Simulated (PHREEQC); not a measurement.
PHREEQC input (ion-association model, wateq4f.dat):

```
SOLUTION_SPECIES
  PO4-3 + 3H+ = H3PO4  # constants of phreeqc.dat
    -log_k 21.721
    -delta_h -10.1 kJ
SOLUTION 1
  temp 25
  units mol/kgw
  pH 7 charge
  F 0.0045
  P 0.022
END
```

Output:

```
Initial solution 1.

-----------------------------Solution composition------------------------------

	Elements           Molality       Moles

	F                 4.500e-03   4.500e-03
	P                 2.200e-02   2.200e-02

----------------------------Description of solution----------------------------

                                       pH  =   2.032      Charge balance
                                       pe  =   4.000
                        Activity of water  =   0.999
                 Ionic strength (mol/kgw)  =   1.018e-02
                       Mass of water (kg)  =   1.000e+00
                 Total alkalinity (eq/kg)  =  -2.650e-02
                       Temperature (°C)  =  25.00
                  Electrical balance (eq)  =  -4.182e-11
 Percent error, 100*(Cat-|An|)/(Cat+|An|)  =  -0.00
                               Iterations  =   8
                                  Total H  = 1.110829e+02
                                  Total O  = 5.559422e+01

----------------------------Distribution of species----------------------------

                                               Log       Log       Log    mole V
   Species          Molality    Activity  Molality  Activity     Gamma  cm³/mol

   H+              1.018e-02   9.291e-03    -1.992    -2.032    -0.040      0.00
   OH-             1.197e-12   1.077e-12   -11.922   -11.968    -0.046     (0)
   H2O             5.551e+01   9.994e-01     1.744    -0.000     0.000     18.07
F             4.500e-03
   HF              4.077e-03   4.086e-03    -2.390    -2.389     0.001     (0)
   F-              3.261e-04   2.933e-04    -3.487    -3.533    -0.046     (0)
   H2F2            4.341e-05   4.352e-05    -4.362    -4.361     0.001     (0)
   HF2-            5.113e-06   4.598e-06    -5.291    -5.337    -0.046     (0)
H(0)          1.219e-15
   H2              6.096e-16   6.111e-16   -15.215   -15.214     0.001     (0)
O(0)          0.000e+00
   O2              0.000e+00   0.000e+00   -61.954   -61.953     0.001     (0)
P             2.200e-02
   H3PO4           1.215e-02   1.218e-02    -1.915    -1.914     0.001     (0)
   H2PO4-          9.847e-03   8.905e-03    -2.007    -2.050    -0.044     (0)
   HPO4-2          8.937e-08   5.951e-08    -7.049    -7.225    -0.177     (0)
   PO4-3           7.208e-18   2.888e-18   -17.142   -17.539    -0.397     (0)

------------------------------Saturation indices-------------------------------

  Phase               SI** log IAP   log K(298 K,   1 atm)

  H2(g)           -12.06    -15.21   -3.15  H2
  H2O(g)           -1.51     -0.00    1.51  H2O
  O2(g)           -59.06    -61.95   -2.89  O2

**For a gas, SI = log10(fugacity). Fugacity = pressure * phi / 1 atm.
  For ideal gases, phi = 1.
```

No solid was allowed to form. H3PO4, which wateq4f.dat lacks, is added to it with the constant of phreeqc.dat. Rows of some solids may be left out of the saturation table. The pe isn't typed and stays at its default of 4, so the indices of metals, sulfur and redox gases mean little.
